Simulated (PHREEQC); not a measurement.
Part of a PHREEQC output (ion-association model, wateq4f.dat) (species under 1e-09 mol/kgw left out):

```
Initial solution 1.

-----------------------------Solution composition------------------------------

	Elements           Molality       Moles

	Cl                1.199e-01   1.199e-01
	Mn(2)             8.200e-02   8.200e-02
	Na                1.100e-01   1.100e-01
	Ni                4.900e-03   4.900e-03
	S(6)              8.200e-02   8.200e-02

----------------------------Description of solution----------------------------

                                       pH  =   4.384      Charge balance
                                       pe  =   4.000
                        Activity of water  =   0.994
                 Ionic strength (mol/kgw)  =   3.124e-01
                       Mass of water (kg)  =   1.000e+00
                 Total alkalinity (eq/kg)  =  -1.200e-04
                       Temperature (°C)  =  25.00
                  Electrical balance (eq)  =  -8.925e-11
 Percent error, 100*(Cat-|An|)/(Cat+|An|)  =  -0.00
                               Iterations  =   9
                                  Total H  = 1.110126e+02
                                  Total O  = 5.583422e+01

----------------------------Distribution of species----------------------------

                                               Log       Log       Log    mole V
   Species          Molality    Activity  Molality  Activity     Gamma  cm³/mol

   H+              5.295e-05   4.134e-05    -4.276    -4.384    -0.107      0.00
   H2O             5.551e+01   9.939e-01     1.744    -0.003     0.000     18.07
Cl            1.199e-01
   Cl-             1.132e-01   7.672e-02    -0.946    -1.115    -0.169     (0)
   MnCl+           6.152e-03   4.369e-03    -2.211    -2.360    -0.149     (0)
   NiCl+           2.184e-04   1.600e-04    -3.661    -3.796    -0.135     (0)
   MnCl2           1.362e-04   1.463e-04    -3.866    -3.835     0.031     (0)
   NiCl2           4.148e-05   4.458e-05    -4.382    -4.351     0.031     (0)
   MnCl3-          4.354e-06   3.092e-06    -5.361    -5.510    -0.149     (0)
Mn(2)         8.200e-02
   Mn+2            4.876e-02   1.398e-02    -1.312    -1.855    -0.543     (0)
   MnSO4           2.695e-02   2.896e-02    -1.569    -1.538     0.031     (0)
   MnCl+           6.152e-03   4.369e-03    -2.211    -2.360    -0.149     (0)
   MnCl2           1.362e-04   1.463e-04    -3.866    -3.835     0.031     (0)
   MnCl3-          4.354e-06   3.092e-06    -5.361    -5.510    -0.149     (0)
   MnOH+           1.216e-08   8.639e-09    -7.915    -8.064    -0.149     (0)
Na            1.100e-01
   Na+             1.039e-01   7.511e-02    -0.983    -1.124    -0.141     (0)
   NaSO4-          6.097e-03   4.385e-03    -2.215    -2.358    -0.143     (0)
Ni            4.900e-03
   Ni+2            2.881e-03   8.304e-04    -2.540    -3.081    -0.540     (0)
   NiSO4           1.755e-03   1.886e-03    -2.756    -2.724     0.031     (0)
   NiCl+           2.184e-04   1.600e-04    -3.661    -3.796    -0.135     (0)
   NiCl2           4.148e-05   4.458e-05    -4.382    -4.351     0.031     (0)
   Ni(SO4)2-2      4.093e-06   1.180e-06    -5.388    -5.928    -0.540     (0)
   NiOH+           3.761e-09   2.756e-09    -8.425    -8.560    -0.135     (0)
S(6)          8.200e-02
   SO4-2           4.712e-02   1.165e-02    -1.327    -1.934    -0.607     (0)
   MnSO4           2.695e-02   2.896e-02    -1.569    -1.538     0.031     (0)
   NaSO4-          6.097e-03   4.385e-03    -2.215    -2.358    -0.143     (0)
   NiSO4           1.755e-03   1.886e-03    -2.756    -2.724     0.031     (0)
   HSO4-           6.707e-05   4.682e-05    -4.173    -4.330    -0.156     (0)
   Ni(SO4)2-2      4.093e-06   1.180e-06    -5.388    -5.928    -0.540     (0)

------------------------------Saturation indices-------------------------------

  Phase               SI** log IAP   log K(298 K,   1 atm)

  Birnessite      -19.93     23.67   43.60  MnO2
  Bunsenite        -6.77      5.68   12.45  NiO
  H2(g)           -16.77    -19.92   -3.15  H2
  H2O(g)           -1.51     -0.00    1.51  H2O
  Halite           -3.82     -2.24    1.58  NaCl
  Hausmannite     -23.54     37.49   61.03  Mn3O4
  Manganite       -10.05     15.29   25.34  MnOOH
  Mirabilite       -3.09     -4.21   -1.11  Na2SO4:10H2O
  MnCl2:4H2O       -6.81     -4.10    2.71  MnCl2:4H2O
  MnSO4            -6.46     -3.79    2.67  MnSO4
  Morenosite       -2.67     -5.03   -2.36  NiSO4:7H2O
  Ni(OH)2          -5.12      5.68   10.80  Ni(OH)2
  Ni4(OH)6SO4     -19.97     12.03   32.00  Ni4(OH)6SO4
  Nsutite         -18.89     23.67   42.56  MnO2
  O2(g)           -49.66    -52.55   -2.89  O2
  Pyrochroite      -8.29      6.91   15.20  Mn(OH)2
  Pyrolusite      -17.71     23.67   41.38  MnO2
  Retgersite       -2.99     -5.03   -2.04  NiSO4:6H2O
  Thenardite       -4.00     -4.18   -0.18  Na2SO4

**For a gas, SI = log10(fugacity). Fugacity = pressure * phi / 1 atm.
  For ideal gases, phi = 1.
```

Task: What share of the Ni does its main species hold, and what mean charge does dissolved Ni carry?

Result: Ni+2 holds 59 % of the Ni; over all its species the charge per Ni is 1.22.

No solid was allowed to form. Species that the database lacks are ignored. Rows of some solids may be left out of the saturation table. The pe isn't typed and stays at its default of 4, so the indices of metals, sulfur and redox gases mean little.
